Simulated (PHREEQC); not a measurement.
PHREEQC input (ion-association model, phreeqc.dat):

```
SOLUTION 1
  temp 25
  units mol/kgw
  pH 7 charge
  N(5) 0.09
  Cu(2) 0.013
  B 0.067
END
```

Output (species under 1e-08 mol/kgw left out):

```
Initial solution 1.

-----------------------------Solution composition------------------------------

	Elements           Molality       Moles

	B                 6.700e-02   6.700e-02
	Cu(2)             1.300e-02   1.300e-02
	N(5)              9.000e-02   9.000e-02

----------------------------Description of solution----------------------------

                                       pH  =   1.278      Charge balance
                                       pe  =   4.000
    Specific Conductance (µS/cm,  25°C)  = 24947
                        Density (g/cm³)  =   1.00266
                               Volume (L)  =   1.00794
                        Activity of water  =   0.996
                 Ionic strength (mol/kgw)  =   1.030e-01
                       Mass of water (kg)  =   1.000e+00
                 Total alkalinity (eq/kg)  =  -6.400e-02
                       Temperature (°C)  =  25.00
                  Electrical balance (eq)  =   3.548e-17
 Percent error, 100*(Cat-|An|)/(Cat+|An|)  =   0.00
                               Iterations  =   8
                                  Total H  = 1.112774e+02
                                  Total O  = 5.597722e+01

----------------------------Distribution of species----------------------------

                                               Log       Log       Log    mole V
   Species          Molality    Activity  Molality  Activity     Gamma  cm³/mol

   H+              6.400e-02   5.275e-02    -1.194    -1.278    -0.084      0.00
   H2O             5.551e+01   9.960e-01     1.744    -0.002     0.000     18.07
B             6.700e-02
   H3BO3           6.700e-02   6.861e-02    -1.174    -1.164     0.010     39.23
Cu(2)         1.300e-02
   Cu+2            1.300e-02   5.163e-03    -1.886    -2.287    -0.401    -25.94
N(5)          9.000e-02
   NO3-            9.000e-02   6.759e-02    -1.046    -1.170    -0.124     29.77

------------------------------Saturation indices-------------------------------

  Phase               SI** log IAP   log K(298 K,   1 atm)

  H2(g)           -10.60    -13.71   -3.10  H2
  H2O(g)           -1.50     -0.00    1.50  H2O
  O2(g)           -62.08    -64.97   -2.89  O2

**For a gas, SI = log10(fugacity). Fugacity = pressure * phi / 1 atm.
  For ideal gases, phi = 1.
```

Precipitation was switched off in this run. Rows of some solids may be left out of the saturation table. The pe isn't typed and stays at its default of 4, so the indices of metals, sulfur and redox gases mean little.
